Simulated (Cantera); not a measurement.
Feed: 1 mol SiO2, 0.49 mol CH4, 0.49 mol N2, 1.5 mol C, equilibrated at 0.100 bar.

Cantera equilibrium calculation (NASA polynomials, part measured and part estimated; ideal gas, pure solids and liquids). Candidate condensed phases: C, C6H6, C7H8, C8H18, H2O, Si, SiC, SiO2, Si2N2O, Si3N4; 151 gas species. Mutual solubility and eutectic melting of coexisting phases are not modelled. Rates play no part. All values below are at 1750 K.

Base state: CO 0.575, H2 0.342, N2 0.0651, SiO 0.0177, H 0.000430, HCN 0.000281, H2O 1.83e-5 (mole fractions); condensed: SiC(s) + Si2N2O(s).

**Question.** What changes in the equilibrium state with this change: C from 1.5 to 0.63 mol?

**Answer.** 
```
species                 before     after
--------------------  --------  --------
CO                       0.575     0.480
H2                       0.342     0.420
N2                      0.0651    0.0622
SiO                     0.0177    0.0366
H2O                    1.83e-5   9.23e-5
HCN                   0.000281   6.22e-5
CO2                    8.50e-6   2.91e-5
H                     0.000430  0.000477
SiC(s), mol              0.343         0
Si2N2O(s), mol           0.303     0.345
SiO2(condensed), mol         0     0.225
```
The tables hold silica as quartz up to 1696 K and as liquid above; real silica turns to tridymite and cristobalite and melts near 1996 K.
